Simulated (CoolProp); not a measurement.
The fluid at 293.15 K and 0.0311 MPa flows at 17 m/s in a round tube of 25 mm bore and 1.5 µm roughness, fully developed (64/Re and Nu = 3.66 if laminar; Colebrook and Gnielinski if turbulent). The same conditions are run with several fluids, on thermodynamics alone (safety and materials aside).

Values from CoolProp's reference Helmholtz-energy equation of state of each fluid (R123: Younglove 1994; R134a: Tillner-Roth 1994; R245fa: Akasaka 2015; R1234ze(E): Thol 2016; R236EA: Rui 2013).

**Question.** Rank R123, R134a, R245fa, R1234ze(E), R236EA by Reynolds number, highest first.

**Answer.** R123 (79400), R236EA (77500), R245fa (63400), R1234ze(E) (51300), R134a (47800)

| fluid | Darcy friction factor | pressure drop (Pa/m) | heat-transfer coefficient (W/(m² K)) | mass flow (kg/h) |
|---|---|---|---|---|
| R123 | 0.0192 | 219 | 58.6 | 59.5 |
| R134a | 0.0213 | 161 | 54.6 | 39.4 |
| R245fa | 0.0201 | 201 | 74.1 | 52.0 |
| R1234ze(E) | 0.0210 | 178 | 61.7 | 44.0 |
| R236EA | 0.0193 | 218 | 79.5 | 58.9 |

Transport values come from each fluid's own correlations; those of R134a, R245fa, R1234ze(E), R236EA are estimates that may be off by 10 % or more.
